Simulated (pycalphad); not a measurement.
# The Si-V system

Source of the numbers: pycalphad with the COST 507 light-alloy database (1999); pressure 1 atm. The database dates from 1999; later assessments differ in places, in temperatures and in the compounds included. Kinetics are ignored, which matters at the lower temperatures.

Phases 1 to 3 are ordered by rising V content. The map covers 227 °C to 2577 °C; reactions that its mapper missed or could not classify are not listed.

```tsv
reaction on cooling	T (°C)	V in phase 1 (at.%)	V in phase 2 (at.%)	V in phase 3 (at.%)
liquid → SI3V5 + SIV3	1917.6	62.5	72.7	74.8
liquid → SIV3 + bcc	1807.9	79.9	87.9	90.1
liquid + SI3V5 → SI5V6	1669.9	41.3	54.5	62.5
liquid → SI2V + SI5V6	?	33.3	?	54.5
liquid → diamond (Si) + SI2V	1401.9	none	3.1	33.3
SI5V6 → SI2V + SI3V5	?	33.3	54.5	62.5
```

Task: Complete the blanks.

Result: 
- liquid → SI2V + SI5V6, T (°C): 1650.8
- liquid → SI2V + SI5V6, V in phase 2 (at.%): 40.3
- SI5V6 → SI2V + SI3V5, T (°C): 1161.5

Database names, with the compositions (at.%) that they take in these runs: SI3V5: V 62 Si 38; SIV3: V 75-80 Si 20-25; SI2V: Si 67 V 33; SI5V6: V 55 Si 45. An entry "none" or "no" means that the model of the phase leaves that element out.
